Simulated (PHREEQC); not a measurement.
PHREEQC input (ion-association model, phreeqc.dat):

```
SOLUTION 1
  temp 25
  units mmol/kgw
  pH 7 charge
END
USE solution 1
INCREMENTAL_REACTIONS true
KINETICS 1
  Pyrite
    -m0 0.016
    -parms 1.7 0.67 0.5 -0.11
  -steps 5000 2920 4680 7300 11600 18500 29200 46800 73000 116000 185000 292000 468000 730000 1.16e+06 1.85e+06
  -cvode true
EQUILIBRIUM_PHASES 1
  O2(g) -0.68 10
SELECTED_OUTPUT 1
  -reset false
  -pH true
  -pe true
  -ionic_strength true
  -water true
  -kinetic_reactants Pyrite
  -totals Fe S Fe(2) Fe(3) S(-2) S(6)
  -molalities H+ Fe+2 SO4-2 OH- O2 HSO4- S-2 HS- H2S FeOH+
    Fe(OH)3- FeSO4 FeHSO4+ Fe(HS)2 Fe(HS)3- Fe+3 FeOH+2 Fe(OH)2+ Fe(OH)3 Fe(OH)4-
    Fe(OH)2 Fe2(OH)2+4 Fe3(OH)4+5 FeSO4+ FeHSO4+2 Fe(SO4)2-
  -saturation_indices Pyrite Fe(OH)3(a)
PRINT
  -reset false
END
```

Selected output (columns that matter, 16 of 16 rows; time (s) added in front):

```
time (s)	pH	mu	Fe	S	m_H+	m_SO4-2	m_OH-	m_HSO4-	m_Fe+3	m_FeOH+2	si_Pyrite	si_Fe(OH)3(a)	k_Pyrite	dk_Pyrite
5000	5.2737	1.0689e-05	1.7771e-06	3.5542e-06	5.3447e-06	3.5524e-06	1.9082e-09	1.818e-09	2.3349e-11	2.7782e-08	-237.44	0.2836	0.015998	-1.7771e-06
7920	5.0962	1.621e-05	2.6921e-06	5.3843e-06	8.0513e-06	5.3801e-06	1.269e-09	4.1332e-09	8.0672e-11	6.3501e-08	-236.37	0.2859	0.015997	-9.1504e-07
12600	4.9171	2.47e-05	4.0953e-06	8.1907e-06	1.2173e-05	8.1812e-06	8.4115e-10	9.4612e-09	2.8038e-10	1.4535e-07	-235.29	0.2856	0.015996	-1.4032e-06
19900	4.7415	3.7424e-05	6.1896e-06	1.2379e-05	1.8261e-05	1.2358e-05	5.6218e-10	2.1327e-08	9.4731e-10	3.2568e-07	-234.24	0.2825	0.015994	-2.0943e-06
31500	4.5663	5.6876e-05	9.3733e-06	1.8747e-05	2.7381e-05	1.8698e-05	3.7616e-10	4.8069e-08	3.1782e-09	7.2416e-07	-233.19	0.2763	0.015991	-3.1837e-06
50000	4.3918	8.6795e-05	1.4232e-05	2.8465e-05	4.1009e-05	2.8354e-05	2.5217e-10	1.083e-07	1.0553e-08	1.593e-06	-232.15	0.266	0.015986	-4.8592e-06
79200	4.2204	0.00013241	2.1569e-05	4.3138e-05	6.0991e-05	4.2883e-05	1.7039e-10	2.4121e-07	3.399e-08	3.4176e-06	-231.13	0.2505	0.015978	-7.3366e-06
126000	4.0506	0.00020321	3.2826e-05	6.5653e-05	9.0454e-05	6.5054e-05	1.156e-10	5.3606e-07	1.0716e-07	7.1815e-06	-230.12	0.2279	0.015967	-1.1257e-05
199000	3.8873	0.00031009	4.964e-05	9.928e-05	0.00013221	9.7848e-05	7.9675e-11	1.1612e-06	3.1827e-07	1.4393e-05	-229.15	0.1968	0.01595	-1.6814e-05
315000	3.7281	0.0004738	7.525e-05	0.0001505	0.00019159	0.00014693	5.548e-11	2.4815e-06	9.017e-07	2.7677e-05	-228.22	0.1544	0.015925	-2.561e-05
500000	3.5742	0.00072213	0.00011443	0.00022886	0.00027449	0.00021956	3.9148e-11	5.1982e-06	2.4027e-06	5.0478e-05	-227.33	0.0979	0.015886	-3.9178e-05
792000	3.4289	0.0010856	0.00017381	0.00034761	0.00038581	0.0003234	2.8208e-11	1.0492e-05	5.8554e-06	8.5592e-05	-226.51	0.0255	0.015826	-5.9377e-05
1.26e+06	3.2917	0.0016062	0.00026528	0.00053055	0.00053279	0.00046928	2.0725e-11	2.0423e-05	1.2993e-05	0.00013417	-225.76	-0.0666	0.015735	-9.1469e-05
1.99e+06	3.1656	0.002305	0.00040251	0.00080502	0.00071751	0.00066283	1.5633e-11	3.7644e-05	2.559e-05	0.00019119	-225.09	-0.1791	0.015597	-0.00013723
3.15e+06	3.0455	0.0032356	0.00061212	0.0012242	0.00095363	0.00091976	1.1965e-11	6.7095e-05	4.5741e-05	0.00025024	-224.5	-0.3179	0.015388	-0.0002096
5e+06	2.9275	0.0044658	0.00093244	0.0018649	0.0012618	0.0012605	9.2118e-12	0.00011725	7.5192e-05	0.00030222	-223.96	-0.4886	0.015068	-0.00032032
```

Along this series the solution becomes supersaturated in solids that the run did not let form, among them Fe(OH)3(a).
